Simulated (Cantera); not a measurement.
An isothermal, constant-pressure homogeneous reactor starts with C2H6 : O2 : N2 = 0.0051 : 0.0084 : 1 (molar parts), equivalence ratio 2.1, at 1548 K and 14.0 bar. Integrator tolerance rtol = 1e-08.

Detailed kinetics in Cantera: GRI-Mech 3.0 (53 species, 325 reactions). The pressure lies above the range GRI-Mech 3.0 was tuned for (to about 10 atm).

### Question
What does this change do: N2 1 to 0.21 parts?

### Answer
```csv
quantity,before,after
x(C2H6) at 2.00 s,7.01e-8 (gas-phase equilibrium <1e-12),5.89e-7 (gas-phase equilibrium <1e-12)
x(O2) at 2.00 s,<1e-12 (gas-phase equilibrium <1e-12),<1e-12 (gas-phase equilibrium <1e-12)
x(N2O) at 2.00 s,<1e-12 (gas-phase equilibrium <1e-12),<1e-12 (gas-phase equilibrium <1e-12)
x(CO) at 2.00 s,0.00620 (gas-phase equilibrium 0.00845),0.0289 (gas-phase equilibrium 0.0368)
x(NO) at 2.00 s,4.57e-9 (gas-phase equilibrium 1.76e-9),2.40e-10 (gas-phase equilibrium 1.68e-9)
x(C2H2) at 2.00 s,0.000693 (gas-phase equilibrium <1e-12),0.00187 (gas-phase equilibrium 1.09e-12)
x(CH4) at 2.00 s,0.000387 (gas-phase equilibrium 8.21e-10),0.00231 (gas-phase equilibrium 6.78e-8)
```
The temperature is held fixed by assumption; the heat of reaction is taken as removed at once.

### Question
What does this change do: 0.028 parts H2 added?

### Answer
```
quantity                                              before                                      after
-----------------  -----------------------------------------  -----------------------------------------
x(C2H6) at 2.00 s     7.01e-8 (gas-phase equilibrium <1e-12)     2.64e-7 (gas-phase equilibrium <1e-12)
x(O2) at 2.00 s        <1e-12 (gas-phase equilibrium <1e-12)      <1e-12 (gas-phase equilibrium <1e-12)
x(N2O) at 2.00 s       <1e-12 (gas-phase equilibrium <1e-12)      <1e-12 (gas-phase equilibrium <1e-12)
x(CO) at 2.00 s      0.00620 (gas-phase equilibrium 0.00845)    0.00498 (gas-phase equilibrium 0.00915)
x(NO) at 2.00 s      4.57e-9 (gas-phase equilibrium 1.76e-9)  6.24e-11 (gas-phase equilibrium 5.68e-10)
x(C2H2) at 2.00 s    0.000693 (gas-phase equilibrium <1e-12)     0.00127 (gas-phase equilibrium <1e-12)
x(CH4) at 2.00 s   0.000387 (gas-phase equilibrium 8.21e-10)    0.00140 (gas-phase equilibrium 3.41e-8)
```
